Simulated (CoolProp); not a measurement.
A single-stage vapour-compression cycle with CF3OCH3 (HFE-143m): evaporating at 292.15 K (dew point), condensing at 355.15 K (bubble point), superheat 2 K, subcooling 0 K, compressor efficiency 0.6, no pressure losses. Each further row changes one setting.

Computed with CoolProp (reference Helmholtz-energy equation of state, Akasaka 2012).

| case | cooling COP | pressure ratio | discharge temperature (K) | refrigerating effect (kJ/kg) | volumetric capacity (kJ/m³) |
|---|---|---|---|---|---|
| as stated | 1.55 | 4.82 | 372.5 | 82.9 | 1880 |
| evaporating temperature 297.15 K | 1.78 | 4.15 | 371.0 | 86.0 | 2260 |
| condensing temperature 350.15 K | 1.83 | (withheld) | 366.8 | 92.3 | 2090 |
| subcooling 5 K | 1.73 | 4.82 | 372.5 | (withheld) | 2100 |
| superheat 12 K | (withheld) | 4.82 | 382.7 | 93.5 | 2010 |
| compressor efficiency 0.5 | 1.29 | 4.82 | 380.1 | 82.9 | 1880 |

Question: What belongs in the gaps?

Answer: 
- condensing temperature 350.15 K, pressure ratio: 4.34
- subcooling 5 K, refrigerating effect (kJ/kg): 92.8
- superheat 12 K, cooling COP: 1.63
